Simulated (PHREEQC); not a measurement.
Part of a PHREEQC output (ion-association model, phreeqc.dat) (species under 1e-09 mol/kgw left out):

```
Initial solution 1.

-----------------------------Solution composition------------------------------

	Elements           Molality       Moles

	F                 2.880e-01   2.880e-01
	N(-3)             1.220e-01   1.220e-01
	P                 4.900e-02   4.900e-02
	S(6)              2.600e-04   2.600e-04
	Si                2.200e-02   2.200e-02

----------------------------Description of solution----------------------------

                                       pH  =   2.530      Charge balance
                                       pe  =   4.000
    Specific Conductance (µS/cm,  25°C)  = 10756
                        Density (g/cm³)  =   1.00370
                               Volume (L)  =   1.00946
                        Activity of water  =   0.994
                 Ionic strength (mol/kgw)  =   1.477e-01
                       Mass of water (kg)  =   1.000e+00
                 Total alkalinity (eq/kg)  =  -2.155e-01
                       Temperature (°C)  =  25.00
                  Electrical balance (eq)  =  -4.142e-11
 Percent error, 100*(Cat-|An|)/(Cat+|An|)  =  -0.00
                               Iterations  =  15
                                  Total H  = 1.117260e+02
                                  Total O  = 5.570326e+01

----------------------------Distribution of species----------------------------

                                               Log       Log       Log    mole V
   Species          Molality    Activity  Molality  Activity     Gamma  cm³/mol

   H+              3.646e-03   2.951e-03    -2.438    -2.530    -0.092      0.00
   H2O             5.551e+01   9.942e-01     1.744    -0.003     0.000     18.07
F             2.880e-01
   HF              9.979e-02   1.032e-01    -1.001    -0.986     0.015     12.50
   F-              3.190e-02   2.333e-02    -1.496    -1.632    -0.136     -0.98
   SiF6-2          2.200e-02   7.273e-03    -1.658    -2.138    -0.481     43.90
   HF2-            1.215e-02   9.241e-03    -1.915    -2.034    -0.119     22.39
N(-3)         1.220e-01
   NH4+            1.219e-01   8.651e-02    -0.914    -1.063    -0.149     18.21
   NH4SO4-         7.763e-05   5.902e-05    -4.110    -4.229    -0.119     38.30
   NH3             1.615e-08   1.671e-08    -7.792    -7.777     0.015     24.42
P             4.900e-02
   H2PO4-          3.709e-02   2.836e-02    -1.431    -1.547    -0.117     33.71
   H3PO4           1.191e-02   1.232e-02    -1.924    -1.909     0.015     47.41
   HPO4-2          1.804e-06   5.966e-07    -5.744    -6.224    -0.481      8.04
S(6)          2.600e-04
   SO4-2           1.624e-04   5.296e-05    -3.789    -4.276    -0.487     15.84
   NH4SO4-         7.763e-05   5.902e-05    -4.110    -4.229    -0.119     38.30
   HSO4-           1.999e-05   1.520e-05    -4.699    -4.818    -0.119     40.60
Si            2.200e-02
   SiF6-2          2.200e-02   7.273e-03    -1.658    -2.138    -0.481     43.90

------------------------------Saturation indices-------------------------------

  Phase               SI** log IAP   log K(298 K,   1 atm)

  Chalcedony       -8.86    -12.41   -3.55  SiO2
  H2(g)           -13.11    -16.21   -3.10  H2
  H2O(g)           -1.51     -0.00    1.50  H2O
  NH3(g)           -9.57     -7.78    1.80  NH3
  O2(g)           -57.07    -59.97   -2.89  O2
  Quartz           -8.43    -12.41   -3.98  SiO2
  SiO2(a)          -9.70    -12.41   -2.71  SiO2

**For a gas, SI = log10(fugacity). Fugacity = pressure * phi / 1 atm.
  For ideal gases, phi = 1.
```

Task: What share of the P does its main species hold, and what mean charge does dissolved P carry?

Result: H2PO4- holds 76 % of the P; over all its species the charge per P is -0.76.

Precipitation was switched off in this run. SiF6-2 is the database's only silicon fluoride. Rows of some solids may be left out of the saturation table. The pe isn't typed and stays at its default of 4, so the indices of metals, sulfur and redox gases mean little. The printed conductance leaves out ions that have no diffusion coefficient in the database.
